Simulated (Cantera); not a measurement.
A Cantera script and what it prints.

```python
import numpy as np
import cantera as ct

gas_names = """
    C CCL CCL2 CCL3 CCL4 CH CHCL CHCL3 CH2 CH2CL2 CH3 CH3CL CH4 C2 C2CL2 C2CL4 C2CL6 C2H C2HCL
    C2H2,acetylene C2H2,vinylidene C2H3,vinyl C2H4 C2H5 C2H6 C3 C3H3,propargyl C3H4,allene C3H4,propyne
    C3H4,cyclo- C3H5,allyl C3H6,propylene C3H6,cyclo- C3H7,n-propyl C3H7,i-propyl C3H8 C4 C4H2
    C4H4,1,3-cyclo- C4H6,butadiene C4H6,2-butyne C4H6,cyclo- C4H8,1-butene C4H8,cis2-buten
    C4H8,tr2-butene C4H8,isobutene C4H8,cyclo- C4H9,n-butyl C4H9,i-butyl C4H9,s-butyl C4H9,t-butyl
    C4H10,isobutane C4H10,n-butane C5 C5H6,1,3cyclo- C5H8,cyclo- C5H10,1-pentene C5H10,cyclo-
    C5H11,pentyl C5H11,t-pentyl C5H12,n-pentane C5H12,i-pentane CH3C(CH3)2CH3 C6H2 C6H5,phenyl C6H6
    C6H10,cyclo- C6H12,1-hexene C6H12,cyclo- C6H13,n-hexyl C7H7,benzyl C7H8 C7H14,1-heptene
    C7H15,n-heptyl C7H16,n-heptane C8H8,styrene C8H10,ethylbenz C8H16,1-octene C8H17,n-octyl
    C8H18,isooctane C8H18,n-octane C9H19,n-nonyl C10H8,naphthale C10H21,n-decyl C12H9,o-bipheny
    C12H10,bipheny CL CL2 H HCL H2 Si SiC SiC2 SiC4H12 SiCL SiCL2 SiCL3 SiCL4 SiH SiHCL3 SiH2 SiH2CL2
    SiH3 SiH3CL SiH4 Si2 Si2C Si3
""".split()
cond_names = """
    C(gr) C6H6(L) C7H8(L) C8H18(L),n-octa Si(cr) Si(L) SiC(b)
""".split()


def load(file, names, dense=False):
    # The tables refer to 1 bar. Condensed volumes are neglected.
    table = {s.name: s for s in ct.Species.list_from_file(file)}
    out = []
    for n in names:
        d = dict(table[n].input_data)
        d["thermo"] = dict(d["thermo"], **{"reference-pressure": 1e5})
        if dense:
            d["equation-of-state"] = {"model": "constant-volume", "density": "1e6 g/cm^3"}
        out.append(ct.Species.from_dict(d))
    return out


gas = ct.Solution(thermo="ideal-gas", species=load("nasa_gas.yaml", gas_names))
cond = {s.name: ct.Solution(thermo="fixed-stoichiometry", species=[s], name=s.name)
        for s in load("nasa_condensed.yaml", cond_names, dense=True)}
atoms = {
    '(CH3)2SiCl2': {'C': 2, 'H': 6, 'Si': 1, 'CL': 2},
    'C3H8': {'C': 3, 'H': 8},
    'H2': {'H': 2},
}
top_T = {'C(gr)': 4500, 'SiC(b)': 3050}  # K; cautious upper limits of use, not melting points


def equilibrate(T, P, feed):
    n = {}
    for name, mol in feed.items():
        for a, k in atoms[name].items():
            n[a] = n.get(a, 0.0) + k * mol
    gas.TPX = T, P, n
    mass = sum(n.values()) * gas.mean_molecular_weight
    gas.equilibrate("TP")
    valid = [c for c in cond.values() if c.min_temp <= T <= top_T.get(c.name, c.max_temp)]
    mix = ct.Mixture([(gas, mass / gas.mean_molecular_weight)] + [(c, 0.0) for c in valid])
    mix.T, mix.P = T, P
    mix.equilibrate("TP", solver="vcs", rtol=1e-11, max_steps=5000)
    return mix


results = []
T = 1525  # K
P = 13000  # Pa
for m in [1.2, 2.8, 6.7, 16, 38, 92, 220, 530, 1300]:
    feed = {'(CH3)2SiCl2': 1, 'C3H8': 0.079, 'H2': m}  # mol
    mix = equilibrate(T, P, feed)
    results.append((T, P, feed, dict(zip(mix.species_names, mix.species_moles))))

top = {s: max(r[3][s] / sum(r[3][g] for g in gas_names) for r in results) for s in gas_names}
cols = sorted((s for s in top if top[s] > 0.0001), key=lambda s: -top[s])[:9]
seen = [c for c in cond_names if any(r[3].get(c, 0) > 1e-12 for r in results)]
print("log10 of partial pressures in bar; condensed amounts in mol")
print(f"{'n(H2)':>10s}" + "".join(f"{s[:9]:>10s}" for s in cols + seen))
for T, P, feed, n in results:
    ng = sum(n[g] for g in gas_names)
    print(f"{feed['H2']:10.4g}" + "".join(f"{np.log10(max(n[s] / ng * P / 1e5, 1e-99)):10.3f}" for s in cols)
          + "".join(f"{n.get(c, 0):10.4g}" for c in seen))
```

It prints:

```
log10 of partial pressures in bar; condensed amounts in mol
     n(H2)        H2       HCL     SiCL2     SiCL3     SiCL4    SiHCL3       CH4     C(gr)    SiC(b)
       1.2    -1.074    -1.351    -3.210    -3.697    -3.711    -4.380    -4.789     1.281    0.9554
       2.8    -1.026    -1.452    -3.459    -4.070    -4.208    -4.729    -4.694     1.264    0.9719
       6.7    -0.972    -1.634    -3.876    -4.696    -5.043    -5.329    -4.587     1.249    0.9858
        16    -0.931    -1.896    -4.441    -5.544    -6.173    -6.156    -4.504     1.238    0.9937
        38    -0.907    -2.213    -5.099    -6.530    -7.489    -7.130    -4.456     1.227    0.9973
        92    -0.895    -2.569    -5.824    -7.618    -8.938    -8.212    -4.432     1.208    0.9989
       220    -0.890    -2.936    -6.563    -8.726   -10.416    -9.317    -4.422     1.167    0.9995
       530    -0.888    -3.313    -7.319    -9.860   -11.928   -10.450    -4.418     1.067    0.9998
      1300    -0.887    -3.700    -8.095   -11.024   -13.480   -11.614    -4.416     0.819    0.9999
```

Cantera equilibrium calculation (NASA polynomials, part measured and part estimated; ideal gas, pure solids and liquids). The feed counts by its element totals alone. The tables' values for SiCl3 are old estimates; treat these amounts as uncertain.
